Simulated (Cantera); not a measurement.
A perfectly stirred reactor is fed with C2H6 : O2 : N2 = 0.009 : 0.033 : 1 (molar parts), equivalence ratio 0.95, at 7500 Torr; it is held at 1400 K, and followed from long to short residence time.

Computed with Cantera and GRI-Mech 3.0 (53 species, 325 reactions). The temperature is held fixed by assumption; the heat of reaction is taken as removed at once.

One state of this run: x C2H6 = 4.86e-5; x O2 = 0.00469; x HCO = 7.25e-8; x CH4 = 7.80e-5; x CO2 = 0.0124; x CH2CO = 3.09e-5; x O = 9.07e-6. x: mole fraction; the columns are a selection and need not sum to one.

Task: Which value of τ (s) does it belong to?
(A) 0.0032
(B) 0.33
(C) 0.0010
(D) 0.010

Result: A, 0.0032
